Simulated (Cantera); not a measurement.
Dilute partial oxidation

An isothermal, constant-pressure homogeneous reactor starts with C₂H₆ : O₂ : N₂ = 0.017 : 0.01 : 1 (molar parts), equivalence ratio 6.0, at 975 K and 0.868 atm.

Detailed kinetics in Cantera: GRI-Mech 3.0 (53 species, 325 reactions). GRI-Mech 3.0 stops at C3 and has no aromatics, soot or wall deposition, so with more carbon than oxygen in the feed, carbon stays in small species such as C2H2 where larger ones or solid carbon would form. Below about 1000 K GRI-Mech 3.0 lacks low-temperature oxidation paths.

```
t (s)       x C₂H₆     x O₂      x H₂     x HO₂   x NO₂
--------  --------  -------  --------  --------  ------
0.000700    0.0166  0.00974  5.03e-10   1.38e-9  <1e-12
0.00178     0.0166  0.00974   2.98e-9   8.06e-9  <1e-12
0.00452     0.0166  0.00974   1.29e-8   3.38e-8  <1e-12
0.0115      0.0166  0.00974   4.33e-8   1.06e-7  <1e-12
0.0292      0.0166  0.00974   1.38e-7   2.79e-7  <1e-12
0.0742      0.0166  0.00974   5.03e-7   6.44e-7  <1e-12
0.189       0.0165  0.00973   2.48e-6   1.33e-6  <1e-12
0.479       0.0165  0.00971   1.67e-5   2.64e-6  <1e-12
1.22        0.0160  0.00953  0.000153   5.81e-6  <1e-12
3.10       0.00182  3.23e-5   0.00765   1.17e-7  <1e-12
7.87       0.00121  8.67e-7   0.00828   1.22e-9  <1e-12
20.0      0.000779  9.36e-9   0.00875  1.04e-11  <1e-12
```
x: mole fraction; the columns are a selection and need not sum to one.

Equilibrium at this temperature and pressure: C₂H₆ 1.08e-6, O₂ <1e-12, H₂ 0.0221, HO₂ <1e-12, NO₂ <1e-12 (gas phase only).
